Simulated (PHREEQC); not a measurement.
PHREEQC input (ion-association model, wateq4f.dat):

```
SOLUTION 1
  temp 40
  units mol/kgw
  pH 7 charge
  Br 0.536
  Mg 0.26
  N(-3) 0.016
END
```

Output (species under 1e-08 mol/kgw left out):

```
Initial solution 1.

-----------------------------Solution composition------------------------------

	Elements           Molality       Moles

	Br                5.360e-01   5.360e-01
	Mg                2.600e-01   2.600e-01
	N(-3)             1.600e-02   1.600e-02

----------------------------Description of solution----------------------------

                                       pH  =   5.411      Charge balance
                                       pe  =   4.000
                        Activity of water  =   0.986
                 Ionic strength (mol/kgw)  =   7.960e-01
                       Mass of water (kg)  =   1.000e+00
                 Total alkalinity (eq/kg)  =   2.970e-13
                       Temperature (°C)  =  40.00
                  Electrical balance (eq)  =   3.698e-11
 Percent error, 100*(Cat-|An|)/(Cat+|An|)  =   0.00
                               Iterations  =   6
                                  Total H  = 1.110764e+02
                                  Total O  = 5.550622e+01

----------------------------Distribution of species----------------------------

                                               Log       Log       Log    mole V
   Species          Molality    Activity  Molality  Activity     Gamma  cm³/mol

   H+              5.214e-06   3.884e-06    -5.283    -5.411    -0.128      0.00
   OH-             1.235e-08   7.271e-09    -7.908    -8.138    -0.230     (0)
   H2O             5.551e+01   9.862e-01     1.744    -0.006     0.000     18.16
Br            5.360e-01
   Br-             5.360e-01   4.048e-01    -0.271    -0.393    -0.122     (0)
Mg            2.600e-01
   Mg+2            2.600e-01   7.267e-02    -0.585    -1.139    -0.554     (0)
   MgOH+           3.518e-07   2.433e-07    -6.454    -6.614    -0.160     (0)
N(-3)         1.600e-02
   NH4+            1.600e-02   1.208e-02    -1.796    -1.918    -0.122     (0)
   NH3             4.850e-06   4.850e-06    -5.314    -5.314     0.000     (0)

------------------------------Saturation indices-------------------------------

  Phase               SI** log IAP   log K(313 K,   1 atm)

  Brucite          -6.22      9.67   15.89  Mg(OH)2
  H2(g)           -18.82    -22.03   -3.21  H2
  H2O(g)           -1.15     -0.01    1.14  H2O
  NH3(g)           -6.80     -5.31    1.48  NH3
  O2(g)           -40.73    -43.72   -2.98  O2

**For a gas, SI = log10(fugacity). Fugacity = pressure * phi / 1 atm.
  For ideal gases, phi = 1.
```

Precipitation was switched off in this run. Caution: at this ionic strength the ion-association model is outside its range; a Pitzer model would be the better tool where its parameters exist. Away from 25 °C the constants follow the database's enthalpies or fits; those with neither stay at their 25 °C values. Rows of some solids may be left out of the saturation table. The pe isn't typed and stays at its default of 4, so the indices of metals, sulfur and redox gases mean little. Solids whose constants lack an enthalpy keep their 25 °C log K in the table.
